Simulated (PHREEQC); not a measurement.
PHREEQC input (ion-association model, phreeqc.dat):

```
SOLUTION 1
  temp 25
  units mmol/kgw
  pH 7 charge
  Cl 20
  Mn(2) 10
  Br 41
  K 41
  S(6) 3.8
  Na 7.6
END
```

Output (species under 1e-12 mol/kgw left out):

```
Initial solution 1.

-----------------------------Solution composition------------------------------

	Elements           Molality       Moles

	Br                4.100e-02   4.100e-02
	Cl                2.000e-02   2.000e-02
	K                 4.100e-02   4.100e-02
	Mn(2)             1.000e-02   1.000e-02
	Na                7.600e-03   7.600e-03
	S(6)              3.800e-03   3.800e-03

----------------------------Description of solution----------------------------

                                       pH  =   6.495      Charge balance
                                       pe  =   4.000
    Specific Conductance (µS/cm,  25°C)  = 7741
                        Density (g/cm³)  =   1.00205
                               Volume (L)  =   1.00461
                        Activity of water  =   0.998
                 Ionic strength (mol/kgw)  =   7.815e-02
                       Mass of water (kg)  =   1.000e+00
                 Total alkalinity (eq/kg)  =  -4.483e-18
                       Temperature (°C)  =  25.00
                  Electrical balance (eq)  =  -3.931e-14
 Percent error, 100*(Cat-|An|)/(Cat+|An|)  =  -0.00
                               Iterations  =   4
                                  Total H  = 1.110124e+02
                                  Total O  = 5.552142e+01

----------------------------Distribution of species----------------------------

                                               Log       Log       Log    mole V
   Species          Molality    Activity  Molality  Activity     Gamma  cm³/mol

   H+              3.831e-07   3.201e-07    -6.417    -6.495    -0.078      0.00
   OH-             4.046e-08   3.156e-08    -7.393    -7.501    -0.108     -3.79
   H2O             5.551e+01   9.979e-01     1.744    -0.001     0.000     18.07
Br            4.100e-02
   Br-             4.100e-02   3.170e-02    -1.387    -1.499    -0.112     24.79
Cl            2.000e-02
   Cl-             1.969e-02   1.544e-02    -1.706    -1.811    -0.106     18.31
   MnCl+           3.027e-04   2.417e-04    -3.519    -3.617    -0.098     -2.94
   MnCl2           1.600e-06   1.629e-06    -5.796    -5.788     0.008     85.89
   MnCl3-          8.679e-09   6.930e-09    -8.062    -8.159    -0.098     43.78
K             4.100e-02
   K+              4.069e-02   3.183e-02    -1.390    -1.497    -0.107      9.21
   KSO4-           3.055e-04   2.453e-04    -3.515    -3.610    -0.095     34.34
Mn(2)         1.000e-02
   Mn+2            8.959e-03   3.842e-03    -2.048    -2.415    -0.368    -18.37
   MnSO4           7.360e-04   7.494e-04    -3.133    -3.125     0.008     22.54
   MnCl+           3.027e-04   2.417e-04    -3.519    -3.617    -0.098     -2.94
   MnCl2           1.600e-06   1.629e-06    -5.796    -5.788     0.008     85.89
   MnOH+           3.856e-07   3.079e-07    -6.414    -6.512    -0.098     (0)
   MnCl3-          8.679e-09   6.930e-09    -8.062    -8.159    -0.098     43.78
Na            7.600e-03
   Na+             7.559e-03   6.041e-03    -2.122    -2.219    -0.097     -1.14
   NaSO4-          4.136e-05   3.321e-05    -4.383    -4.479    -0.095     15.97
S(6)          3.800e-03
   SO4-2           2.717e-03   1.097e-03    -2.566    -2.960    -0.394     15.45
   MnSO4           7.360e-04   7.494e-04    -3.133    -3.125     0.008     22.54
   KSO4-           3.055e-04   2.453e-04    -3.515    -3.610    -0.095     34.34
   NaSO4-          4.136e-05   3.321e-05    -4.383    -4.479    -0.095     15.97
   HSO4-           4.292e-08   3.413e-08    -7.367    -7.467    -0.099     40.50

------------------------------Saturation indices-------------------------------

  Phase               SI** log IAP   log K(298 K,   1 atm)

  H2(g)           -21.04    -24.14   -3.10  H2
  H2O(g)           -1.50     -0.00    1.50  H2O
  Halite           -5.60     -4.03    1.57  NaCl
  Hausmannite      -8.32     52.71   61.03  Mn3O4
  Manganite        -4.27     21.07   25.34  MnOOH
  O2(g)           -41.21    -44.10   -2.89  O2
  Pyrochroite      -4.63     10.57   15.20  Mn(OH)2
  Pyrolusite       -9.82     31.56   41.38  MnO2:H2O
  Sylvite          -4.21     -3.31    0.90  KCl

**For a gas, SI = log10(fugacity). Fugacity = pressure * phi / 1 atm.
  For ideal gases, phi = 1.
```

This is a speciation only: nothing precipitates in the calculation. Complexes and solids missing from the database can't appear. Rows of some solids may be left out of the saturation table. The pe isn't typed and stays at its default of 4, so the indices of metals, sulfur and redox gases mean little.
